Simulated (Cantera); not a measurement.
Mixture: 9.51 % C₂H₄, 19.0 % O₂, 71.5 % N₂, equivalence ratio 1.5, at 0.470 bar, adiabatic and at constant volume. Ignition delay is the time to a rise of 400 K.

Model: GRI-Mech 3.0 (53 species, 325 reactions), integrated in Cantera. GRI-Mech 3.0 was tuned for natural gas; its chemistry of ethylene as a main component is partial and can be far from experiment. Where the delays flatten at high temperature, the 400 K rule measures the pace of heat release, not the induction time.

Question: Predict: delay at 1200 K; delay at 1250 K; delay at 1300 K; delay at 1350 K; delay at 1400 K; delay at 1450 K; delay at 1500 K; apparent activation energy between 1400 and 1500 K.

Answer: 
```
Quantity                                                Value
--------------------------------------------------  ---------
delay at 1200 K                                      0.508 ms
delay at 1250 K                                      0.261 ms
delay at 1300 K                                      0.166 ms
delay at 1350 K                                      0.117 ms
delay at 1400 K                                       87.3 µs
delay at 1450 K                                       68.0 µs
delay at 1500 K                                       54.7 µs
apparent activation energy between 1400 and 1500 K  82 kJ/mol
```
